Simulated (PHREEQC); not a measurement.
PHREEQC input (ion-association model, wateq4f.dat):

```
SOLUTION_SPECIES
  PO4-3 + 3H+ = H3PO4  # constants of phreeqc.dat
    -log_k 21.721
    -delta_h -10.1 kJ
SOLUTION 1
  temp 25
  units mol/kgw
  pH 7 charge
  Cs 0.1
  C(4) 7.6e-06
  P 0.18
  K 0.54
SOLUTION 2
  temp 25
  units mol/kgw
  pH 7 charge
  Se(6) 0.00053
  Cl 0.027
  Na 0.026
END
SELECTED_OUTPUT 1
  -reset false
  -pH true
  -pe true
  -ionic_strength true
  -water true
  -totals C Cl Cs K Na P Se C(-4) C(4) Se(-2)
    Se(4) Se(6)
  -molalities H+ CO3-2 Cl- Cs+ K+ Na+ PO4-3 SeO4-2 HPO4-2 H2PO4-
    NaHPO4- KHPO4- CO2 HCO3- NaCO3- NaHCO3 O2 OH- HSe- H2Se
    SeO3-2 H2SeO3 HSeO3- HSeO4- H3PO4
  -equilibrium_phases Halite Nahcolite Natron
PRINT
  -reset false
MIX 1
  1 1
  2 0
EQUILIBRIUM_PHASES 1
  Halite 0 0
  Nahcolite 0 0
  Natron 0 0
  O2(g) -0.68 10
END
# ... the last block is repeated for the other 10 points of share of solution B
```

Selected output (columns that matter, 11 of 11 rows; share of solution B added in front):

```
share of solution B	pH	mu	C	Cl	Cs	K	Na	P	Se	m_H+	m_CO3-2	m_Cl-	m_Cs+	m_K+
0	12.791	1.1635	7.6e-06	0	0.1	0.54	0	0.18	0	2.188e-13	7.5929e-06	0	0.1	0.53903
0.1	12.753	1.0481	6.8401e-06	0.0027	0.090001	0.48601	0.0026	0.162	5.3001e-05	2.3786e-13	6.7678e-06	0.0027	0.090001	0.48508
0.2	12.711	0.93264	6.0801e-06	0.0054001	0.080002	0.43201	0.0052001	0.144	0.000106	2.6082e-13	5.9561e-06	0.0054001	0.080002	0.43113
0.3	12.665	0.81719	5.3202e-06	0.0081003	0.070002	0.37801	0.0078003	0.126	0.00015901	2.8909e-13	5.1573e-06	0.0081003	0.070002	0.37719
0.4	12.611	0.70174	4.5602e-06	0.0108	0.060003	0.32401	0.0104	0.108	0.00021201	3.2487e-13	4.3712e-06	0.0108	0.060003	0.32325
0.5	12.549	0.58631	3.8002e-06	0.013501	0.050003	0.27002	0.013001	0.090005	0.00026501	3.7186e-13	3.5977e-06	0.013501	0.050003	0.26932
0.6	12.475	0.47096	3.0402e-06	0.016201	0.040003	0.21601	0.015601	0.072005	0.00031802	4.3685e-13	2.8373e-06	0.016201	0.040003	0.2154
0.7	12.382	0.35579	2.2802e-06	0.018901	0.030002	0.16201	0.018201	0.054004	0.00037103	5.3431e-13	2.0908e-06	0.018901	0.030002	0.16149
0.8	12.255	0.24114	1.5201e-06	0.021602	0.020002	0.10801	0.020802	0.036003	0.00042403	7.0336e-13	1.3608e-06	0.021602	0.020002	0.10761
0.9	12.038	0.12821	7.6005e-07	0.024302	0.010001	0.054004	0.023402	0.018001	0.00047703	1.1247e-12	6.5341e-07	0.024302	0.010001	0.053786
1	2.749	0.028539	0	0.027	0	0	0.026	0	0.00053	0.0020345	0	0.027	0	0
```

The ionic strength reaches 1.2 mol/kgw; past about 0.7 this activity model is rough. Species that the database lacks are ignored. H3PO4, which wateq4f.dat lacks, is added to it with the constant of phreeqc.dat.
